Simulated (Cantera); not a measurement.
Charge: 1 mol Ti(OiPr)4, 0.15 mol H2O, 290 mol N2, 5.5 mol CH4, equilibrated at 1998.15 K and 18.0 Pa.

These are equilibrium values from Cantera (NASA tables, ideal gas, pure condensed phases), not measurements of a reactor. Candidate condensed phases: C, C6H6, C7H8, C8H18, H2O, Ti, TiC, TiN, TiO, TiO2, Ti2O3, Ti3O5, Ti4O7; 139 gas species. The feed counts by its element totals alone. TiC: taken at fixed stoichiometry. The numbers say what is thermodynamically allowed, not how fast it happens.

Base state: N2 0.893, H2 0.0610, H 0.0296, CO 0.0128, HCN 0.00342, HNC 0.000193, C2H2 (acetylene) 4.63e-5, CN 3.88e-5 (mole fractions); condensed: C(graphite) + TiC(s).

**Question.** What changes in the equilibrium state with this change: pressure from 18.0 Pa to 0.320 bar?

**Answer.** 
```tsv
species	before	after
N2	0.893	0.906
H2	0.0610	0.0763
CO	0.0128	0.0130
H	0.0296	0.000784
CN	3.88e-5	9.27e-7
C2H2 (acetylene)	4.63e-5	5.79e-5
HCN	0.00342	0.00385
HNC	0.000193	0.000218
C(graphite), mol	11.1	11.0
TiC(s), mol	0.999	1.000
```

**Question.** What changes in the equilibrium state with this change: temperature from 1998.15 K to 1073 K?

**Answer.** 
```
species             before    after
----------------  --------  -------
N2                   0.893    0.908
H2                  0.0610   0.0789
CO                  0.0128   0.0130
H                   0.0296  2.93e-7
C2H2 (acetylene)   4.63e-5    <1e-9
CN                 3.88e-5    <1e-9
HNC               0.000193  1.00e-8
HCN                0.00342  4.13e-6
C(graphite), mol      11.1     13.3
TiC(s), mol          0.999        0
TiN(s), mol              0     1.00
```
TiN: taken at fixed stoichiometry.

**Question.** What changes in the equilibrium state with this change: CH4 from 5.5 to 1.4 mol?

**Answer.** 
| species | before | after |
|---|---|---|
| N2 | 0.893 | 0.919 |
| H2 | 0.0610 | 0.0403 |
| H | 0.0296 | 0.0240 |
| CO | 0.0128 | 0.0132 |
| C2H2 (acetylene) | 4.63e-5 | 3.06e-5 |
| HCN | 0.00342 | 0.00282 |
| HNC | 0.000193 | 0.000160 |
| CN | 3.88e-5 | 3.94e-5 |
| C(graphite), mol | 11.1 | 7.28 |
| TiC(s), mol | 0.999 | 0.999 |
